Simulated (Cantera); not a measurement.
Cantera run:

```python
import numpy as np
import cantera as ct

gas_names = """
    H NH3
""".split()
cond_names = """
    CrN(s) Cr2N(s)
""".split()


# ... load() reads the species with a 1 bar reference pressure and builds the phases ...
species = {s.name: s for s in load("nasa_gas.yaml", gas_names) + load("nasa_condensed.yaml", cond_names)}
# Each term lists the table entries of one substance; the one whose range holds T is used.
reactions = {
    '3 H(g) + 2 CrN = Cr2N + NH3(g)':
        [(-3, ['H']), (-2, ['CrN(s)']), (1, ['Cr2N(s)']), (1, ['NH3'])],
}


def pick(names, T):
    return next(species[n] for n in names if species[n].thermo.min_temp <= T <= species[n].thermo.max_temp)


results = []
for label, terms in reactions.items():
    print(label)
    print("     T/K   dH/kJ  dS/(J/K)   dG/kJ   log10 K")
    for T in [300, 373, 573, 773, 973, 1173, 1373, 1573, 1773]:
        used = [(nu, pick(names, T)) for nu, names in terms]
        dH = sum(nu * s.thermo.h(T) for nu, s in used) / 1e6
        dS = sum(nu * s.thermo.s(T) for nu, s in used) / 1e3
        dG = dH - T * dS / 1e3
        logK = -dG * 1e6 / (ct.gas_constant * T * np.log(10))
        results.append((label, T, dH, dS, dG, logK, [s.name for _, s in used]))
        print(f"{T:8g} {dH:8.1f} {dS:8.1f} {dG:8.1f} {logK:8.2f}")
```

Result:

```
3 H(g) + 2 CrN = Cr2N + NH3(g)
     T/K   dH/kJ  dS/(J/K)   dG/kJ   log10 K
     300   -591.0   -161.3   -542.6    94.47
     373   -595.2   -173.7   -530.4    74.27
     573   -604.0   -193.0   -493.4    44.98
     773   -611.0   -203.5   -453.7    30.66
     973   -616.4   -209.7   -412.3    22.14
    1173   -620.2   -213.3   -370.0    16.48
    1373   -622.6   -215.2   -327.1    12.45
    1573   -623.7   -216.0   -284.0     9.43
    1773   -623.8   -216.0   -240.8     7.09
```

Standard-state values (1 bar) from the NASA 1993 polynomials, evaluated with Cantera. Condensed species are held in their standard states even where they would react or evaporate.
